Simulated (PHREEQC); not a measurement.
Part of a PHREEQC output (ion-association model, phreeqc.dat) (species under 1e-09 mol/kgw left out):

```
Initial solution 1.

-----------------------------Solution composition------------------------------

	Elements           Molality       Moles

	C(4)              4.704e-03   4.704e-03  Equilibrium with CO2(g)
	Na                1.440e-02   1.440e-02
	P                 4.800e-03   4.800e-03

----------------------------Description of solution----------------------------

                                       pH  =   8.783      Charge balance
                                       pe  =   4.000
    Specific Conductance (µS/cm,  20°C)  = 1114
                        Density (g/cm³)  =   0.99915
                               Volume (L)  =   1.00193
                        Activity of water  =   1.000
                 Ionic strength (mol/kgw)  =   1.909e-02
                       Mass of water (kg)  =   1.000e+00
                 Total alkalinity (eq/kg)  =   9.600e-03
                       Total CO2 (mol/kg)  =   4.704e-03
                       Temperature (°C)  =  20.00
                  Electrical balance (eq)  =  -7.264e-17
 Percent error, 100*(Cat-|An|)/(Cat+|An|)  =  -0.00
                               Iterations  =   8
                                  Total H  = 1.110218e+02
                                  Total O  = 5.553952e+01

----------------------------Distribution of species----------------------------

                                               Log       Log       Log    mole V
   Species          Molality    Activity  Molality  Activity     Gamma  cm³/mol

   OH-             4.775e-06   4.156e-06    -5.321    -5.381    -0.060     -4.21
   H+              1.846e-09   1.647e-09    -8.734    -8.783    -0.050      0.00
   H2O             5.551e+01   9.996e-01     1.744    -0.000     0.000     18.05
C(4)          4.704e-03
   HCO3-           4.471e-03   3.929e-03    -2.350    -2.406    -0.056     24.42
   CO3-2           1.685e-04   1.005e-04    -3.773    -3.998    -0.225     -5.34
   NaHCO3          2.832e-05   2.844e-05    -4.548    -4.546     0.002      1.80
   NaCO3-          2.072e-05   1.811e-05    -4.684    -4.742    -0.058     -1.36
   CO2             1.552e-05   1.559e-05    -4.809    -4.807     0.002     34.19
Na            1.440e-02
   Na+             1.427e-02   1.251e-02    -1.845    -1.903    -0.057     -1.61
   NaHPO4-         7.613e-05   6.690e-05    -4.118    -4.175    -0.056     34.90
   NaHCO3          2.832e-05   2.844e-05    -4.548    -4.546     0.002      1.80
   NaCO3-          2.072e-05   1.811e-05    -4.684    -4.742    -0.058     -1.36
P             4.800e-03
   HPO4-2          4.636e-03   2.743e-03    -2.334    -2.562    -0.228      7.24
   H2PO4-          8.519e-05   7.486e-05    -4.070    -4.126    -0.056     33.43
   NaHPO4-         7.613e-05   6.690e-05    -4.118    -4.175    -0.056     34.90
   PO4-3           2.312e-06   6.785e-07    -5.636    -6.168    -0.532    -21.96

------------------------------Saturation indices-------------------------------

  Phase               SI** log IAP   log K(293 K,   1 atm)

  CO2(g)           -3.40     -4.81   -1.41  CO2	 Pressure   0.0 atm, phi 1.000
  H2(g)           -25.61    -28.69   -3.09  H2
  H2O(g)           -1.63     -0.00    1.63  H2O
  O2(g)           -33.78    -36.63   -2.85  O2

**For a gas, SI = log10(fugacity). Fugacity = pressure * phi / 1 atm.
  For ideal gases, phi = 1.
```

### Question
What share of the P does its main species hold, and what mean charge does dissolved P carry?

### Answer
HPO4-2 holds 97 % of the P; over all its species the charge per P is -1.97.

This is a speciation only: nothing precipitates in the calculation. Rows of some solids may be left out of the saturation table. The pe isn't typed and stays at its default of 4, so the indices of metals, sulfur and redox gases mean little.
